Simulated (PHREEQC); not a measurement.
Part of a PHREEQC output (ion-association model, phreeqc.dat) (species under 1e-09 mol/kgw left out):

```
Initial solution 1.

-----------------------------Solution composition------------------------------

	Elements           Molality       Moles

	Cl                3.600e-02   3.600e-02
	Li                3.600e-02   3.600e-02
	Na                1.700e-03   1.700e-03
	S(6)              3.050e-03   3.050e-03

----------------------------Description of solution----------------------------

                                       pH  =   2.454      Charge balance
                                       pe  =   4.000
    Specific Conductance (µS/cm,  20°C)  = 4725
                        Density (g/cm³)  =   1.01283
                               Volume (L)  =   0.98917
                        Activity of water  =   0.999
                 Ionic strength (mol/kgw)  =   4.404e-02
                       Mass of water (kg)  =   1.000e+00
                 Total alkalinity (eq/kg)  =  -4.400e-03
                       Temperature (°C)  =  20.00
                           Pressure (atm)  = 300.00
                  Electrical balance (eq)  =   6.300e-13
 Percent error, 100*(Cat-|An|)/(Cat+|An|)  =   0.00
                               Iterations  =   8
                                  Total H  = 1.110168e+02
                                  Total O  = 5.551842e+01

----------------------------Distribution of species----------------------------

                                               Log       Log       Log    mole V
   Species          Molality    Activity  Molality  Activity     Gamma  cm³/mol

   H+              4.078e-03   3.514e-03    -2.390    -2.454    -0.065      0.00
   H2O             5.551e+01   9.986e-01     1.744    -0.001     0.000     17.81
Cl            3.600e-02
   Cl-             3.600e-02   2.974e-02    -1.444    -1.527    -0.083     18.27
Li            3.600e-02
   Li+             3.578e-02   3.016e-02    -1.446    -1.520    -0.074     -0.32
   LiSO4-          2.237e-04   1.870e-04    -3.650    -3.728    -0.078     (0)
Na            1.700e-03
   Na+             1.690e-03   1.412e-03    -2.772    -2.850    -0.078     -0.62
   NaSO4-          9.758e-06   8.185e-06    -5.011    -5.087    -0.076     13.61
S(6)          3.050e-03
   SO4-2           2.495e-03   1.213e-03    -2.603    -2.916    -0.313     13.03
   HSO4-           3.220e-04   2.679e-04    -3.492    -3.572    -0.080     39.51
   LiSO4-          2.237e-04   1.870e-04    -3.650    -3.728    -0.078     (0)
   NaSO4-          9.758e-06   8.185e-06    -5.011    -5.087    -0.076     13.61

------------------------------Saturation indices-------------------------------

  Phase               SI** log IAP   log K(293 K, 300 atm)

  H2(g)           -12.95    -16.19   -3.24  H2
  H2O(g)           -1.54     -0.00    1.54  H2O
  Halite           -5.99     -4.38    1.62  NaCl
  O2(g)           -58.90    -61.92   -3.01  O2

**For a gas, SI = log10(fugacity). Fugacity = pressure * phi / 1 atm.
  For ideal gases, phi = 1.
```

Q: What share of the S does its main species hold, and what mean charge does dissolved S carry?

A: SO4-2 holds 82 % of the S; over all its species the charge per S is -1.82.

Precipitation was switched off in this run. Under pressure, the constants of complexes without a molar volume in the database are unreliable. Rows of some solids may be left out of the saturation table. The pe isn't typed and stays at its default of 4, so the indices of metals, sulfur and redox gases mean little. Solids without a molar volume get a wrong pressure term in the table.
